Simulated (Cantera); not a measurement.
An isothermal, constant-pressure homogeneous reactor starts with CH4 : CO2 = 1 : 4.5 (molar parts), at 1375 K and 1.00 bar. Integrator tolerance rtol = 1e-08.

Computed with Cantera and GRI-Mech 3.0 (53 species, 325 reactions).

What does this change do: pressure from 1.00 bar to 2.20 bar?


```tsv
quantity	before	after
x(CH4) at 40.0 s	0.0215 (gas-phase equilibrium 7.34e-8)	0.0224 (gas-phase equilibrium 3.55e-7)
x(CO2) at 40.0 s	0.469 (gas-phase equilibrium 0.307)	0.442 (gas-phase equilibrium 0.307)
x(CH2O) at 40.0 s	1.96e-6 (gas-phase equilibrium 2.08e-8)	1.11e-6 (gas-phase equilibrium 4.58e-8)
x(CH2) at 40.0 s	5.15e-10 (gas-phase equilibrium <1e-12)	2.12e-10 (gas-phase equilibrium <1e-12)
x(O2) at 40.0 s	<1e-12 (gas-phase equilibrium <1e-12)	<1e-12 (gas-phase equilibrium <1e-12)
x(H2O2) at 40.0 s	<1e-12 (gas-phase equilibrium <1e-12)	<1e-12 (gas-phase equilibrium <1e-12)
```

What does this change do: CH4 1 to 2.5 parts?


| quantity | before | after |
|---|---|---|
| x(CH4) at 40.0 s | 0.0215 (gas-phase equilibrium 7.34e-8) | 0.0566 (gas-phase equilibrium 4.05e-6) |
| x(CO2) at 40.0 s | 0.469 (gas-phase equilibrium 0.307) | 0.233 (gas-phase equilibrium 0.0723) |
| x(CH2O) at 40.0 s | 1.96e-6 (gas-phase equilibrium 2.08e-8) | 6.03e-7 (gas-phase equilibrium 7.51e-8) |
| x(CH2) at 40.0 s | 5.15e-10 (gas-phase equilibrium <1e-12) | 4.51e-10 (gas-phase equilibrium <1e-12) |
| x(O2) at 40.0 s | <1e-12 (gas-phase equilibrium <1e-12) | <1e-12 (gas-phase equilibrium <1e-12) |
| x(H2O2) at 40.0 s | <1e-12 (gas-phase equilibrium <1e-12) | <1e-12 (gas-phase equilibrium <1e-12) |
